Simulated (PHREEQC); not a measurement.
Reverse-osmosis reject: speciation

Model water analysis in mmol/kgw, 20 °C, pH 8.13, pe 11.3:

```json
[
 {"constituent": "Na", "mmol/kgw": "55.9"},
 {"constituent": "K", "mmol/kgw": "0.385"},
 {"constituent": "Ca", "mmol/kgw": "11.2"},
 {"constituent": "Mg", "mmol/kgw": "1"},
 {"constituent": "Cl", "mmol/kgw": "51.5"},
 {"constituent": "S(6)", "mmol/kgw": "14.2"},
 {"constituent": "Alkalinity (meq/kgw)", "mmol/kgw": "0.0773"},
 {"constituent": "N(5)", "mmol/kgw": "2.42"},
 {"constituent": "F", "mmol/kgw": "0.177"},
 {"constituent": "Li", "mmol/kgw": "0.0973"},
 {"constituent": "Ba", "mmol/kgw": "0.02"},
 {"constituent": "Br", "mmol/kgw": "0.681"},
 {"constituent": "Cd", "mmol/kgw": "0.899"}
]
```

Valence states are taken as typed.

All values are PHREEQC results (ion-association model, wateq4f.dat), not measurements.

No solid was allowed to form.

**Question.** Predict the ionic strength, charge-balance error.

**Answer.** ionic strength 0.0955 mol/kgw; charge-balance error -0.4 %.

**Question.** In which forms is F present?

**Answer.** F- 94 %, CaF+ 2.4 %, NaF 1.8 %, MgF+ 1.7 % of the F.

Saturation is exceeded, for instance for Barite, Otavite; the values hold only as long as no solid forms.
